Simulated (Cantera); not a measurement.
Input (Python, Cantera) and output of one run.

```python
import numpy as np
import cantera as ct

gas_names = """
    TiCL4 C2H6 HCL TiCL3 CHCL3
""".split()
cond_names = """

""".split()


# ... load() reads the species with a 1 bar reference pressure and builds the phases ...
species = {s.name: s for s in load("nasa_gas.yaml", gas_names) + load("nasa_condensed.yaml", cond_names)}
# Each term lists the table entries of one substance; the one whose range holds T is used.
reactions = {
    '10 TiCl4(g) + C2H6(g) = 4 HCl(g) + 10 TiCl3(g) + 2 CHCl3(g)':
        [(-10, ['TiCL4']), (-1, ['C2H6']), (4, ['HCL']), (10, ['TiCL3']), (2, ['CHCL3'])],
}


def pick(names, T):
    return next(species[n] for n in names if species[n].thermo.min_temp <= T <= species[n].thermo.max_temp)


results = []
for label, terms in reactions.items():
    print(label)
    print("     T/K   dH/kJ  dS/(J/K)   dG/kJ   log10 K")
    for T in [300, 473, 548, 623, 698, 773, 848, 923, 998, 1073, 1148]:
        used = [(nu, pick(names, T)) for nu, names in terms]
        dH = sum(nu * s.thermo.h(T) for nu, s in used) / 1e6
        dS = sum(nu * s.thermo.s(T) for nu, s in used) / 1e3
        dG = dH - T * dS / 1e3
        logK = -dG * 1e6 / (ct.gas_constant * T * np.log(10))
        results.append((label, T, dH, dS, dG, logK, [s.name for _, s in used]))
        print(f"{T:8g} {dH:8.1f} {dS:8.1f} {dG:8.1f} {logK:8.2f}")
```

Result:

```
10 TiCl4(g) + C2H6(g) = 4 HCl(g) + 10 TiCl3(g) + 2 CHCl3(g)
     T/K   dH/kJ  dS/(J/K)   dG/kJ   log10 K
     300   1747.2    729.2   1528.5  -266.12
     473   1743.5    719.0   1403.4  -154.98
     548   1742.6    717.3   1349.5  -128.63
     623   1741.8    715.9   1295.8  -108.64
     698   1740.9    714.6   1242.2   -92.95
     773   1739.9    713.2   1188.6   -80.32
     848   1738.8    711.8   1135.2   -69.92
     923   1737.5    710.3   1081.9   -61.22
     998   1736.1    708.9   1028.6   -53.84
    1073   1734.5    707.4    975.5   -47.49
    1148   1732.9    705.9    922.5   -41.97
```

Source: NASA polynomial tables (part measured, part estimated), evaluated in Cantera. Condensed species are held in their standard states even where they would react or evaporate.
